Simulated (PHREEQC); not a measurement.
PHREEQC input (ion-association model, phreeqc.dat):

```
SOLUTION 1
  temp 51
  units mmol/kgw
  pH 7 charge
  B 2.2
  C(4) 48
  Na 96
END
```

Output (species under 1e-08 mol/kgw left out):

```
Initial solution 1.

-----------------------------Solution composition------------------------------

	Elements           Molality       Moles

	B                 2.200e-03   2.200e-03
	C(4)              4.800e-02   4.800e-02
	Na                9.600e-02   9.600e-02

----------------------------Description of solution----------------------------

                                       pH  =  10.454      Charge balance
                                       pe  =   4.000
    Specific Conductance (µS/cm,  51°C)  = 9144
                        Density (g/cm³)  =   0.99272
                               Volume (L)  =   1.01263
                        Activity of water  =   0.998
                 Ionic strength (mol/kgw)  =   8.495e-02
                       Mass of water (kg)  =   1.000e+00
                 Total alkalinity (eq/kg)  =   9.600e-02
                       Total CO2 (mol/kg)  =   4.800e-02
                       Temperature (°C)  =  51.00
                  Electrical balance (eq)  =   1.260e-11
 Percent error, 100*(Cat-|An|)/(Cat+|An|)  =   0.00
                               Iterations  =   8
                                  Total H  = 1.110233e+02
                                  Total O  = 5.565897e+01

----------------------------Distribution of species----------------------------

                                               Log       Log       Log    mole V
   Species          Molality    Activity  Molality  Activity     Gamma  cm³/mol

   OH-             2.155e-03   1.648e-03    -2.667    -2.783    -0.117     -3.40
   H2O             5.551e+01   9.979e-01     1.744    -0.001     0.000     18.24
B             2.200e-03
   H2BO3-          2.135e-03   1.668e-03    -2.671    -2.778    -0.107     (0)
   H3BO3           6.463e-05   6.590e-05    -4.190    -4.181     0.008     40.71
C(4)          4.800e-02
   NaCO3-          2.734e-02   2.135e-02    -1.563    -1.671    -0.107      0.76
   CO3-2           1.637e-02   6.373e-03    -1.786    -2.196    -0.410     -4.18
   HCO3-           4.204e-03   3.320e-03    -2.376    -2.479    -0.102     26.18
   NaHCO3          8.614e-05   8.784e-05    -4.065    -4.056     0.008      1.80
   CO2             2.215e-07   2.259e-07    -6.655    -6.646     0.008     35.71
Na            9.600e-02
   Na+             6.858e-02   5.386e-02    -1.164    -1.269    -0.105     -0.16
   NaCO3-          2.734e-02   2.135e-02    -1.563    -1.671    -0.107      0.76
   NaHCO3          8.614e-05   8.784e-05    -4.065    -4.056     0.008      1.80

------------------------------Saturation indices-------------------------------

  Phase               SI** log IAP   log K(324 K,   1 atm)

  CO2(g)           -4.93     -6.65   -1.72  CO2
  H2(g)           -29.02    -32.16   -3.14  H2
  H2O(g)           -0.90     -0.00    0.89  H2O
  O2(g)           -17.31    -20.34   -3.03  O2

**For a gas, SI = log10(fugacity). Fugacity = pressure * phi / 1 atm.
  For ideal gases, phi = 1.
```

This is a speciation only: nothing precipitates in the calculation. Complexes and solids missing from the database can't appear. At this temperature some constants are extrapolated from 25 °C, and those without enthalpy data are left unchanged. Rows of some solids may be left out of the saturation table. The pe isn't typed and stays at its default of 4, so the indices of metals, sulfur and redox gases mean little. Solids whose constants lack an enthalpy keep their 25 °C log K in the table.
